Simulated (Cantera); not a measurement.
Standard-state values (1 bar) from the NASA 1993 polynomials, evaluated with Cantera. Values are per mole of reaction as written; species without (g) are pure solids or liquids, kept so even where they would boil at 1 bar.

Q: Between 475 and 875 K, where is each reaction favourable under standard conditions?
- 2 CsOH ⇌ 2 Cs + H2(g) + 2 O(g)
- 2 CsOH ⇌ 2 Cs + H2O2(g)

A: 
- 2 CsOH ⇌ 2 Cs + H2(g) + 2 O(g): ΔG° is 1128 kJ at 475 K and 975 kJ at 875 K; it stays positive (K < 1). ΔH° is 1297 kJ and ΔS° 368 J/K at 875 K.
- 2 CsOH ⇌ 2 Cs + H2O2(g): ΔG° is 598 kJ at 475 K and 540 kJ at 875 K; it stays positive (K < 1). ΔH° is 651 kJ and ΔS° 127 J/K at 875 K.
